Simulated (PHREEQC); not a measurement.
0.9 g of hydrous ferric oxide (600 m²/g; 0.2 weak and 0.005 strong sites per Fe, Dzombak-Morel constants, diffuse double layer) in 1 kg of water with 0.001 mol/kgw of an inert sodium salt and 0.022 mmol/kgw CuSO4, at 25 °C; the pH is set by adding NaOH or the inert anion's acid. Oxygen alone is held at its pressure in air (log pO2 = -0.68). No CO2 enters from the air. Precipitation was switched off in this run.

The series has 17 steps of pH, from 4 to 12.

All values are PHREEQC results (ion-association model, wateq4f.dat), not measurements.

Q: Near which pH is half of the S sorbed, and on which side is more sorbed?

A: Near pH 7.1, with more sorbed at lower pH.

Q: Near which pH is half of the Cu sorbed, and on which side is more sorbed?

A: Near pH 4.7, with more sorbed at higher pH.

The database's constant for dissolved Cu(OH)2 is higher than later reviews accept.
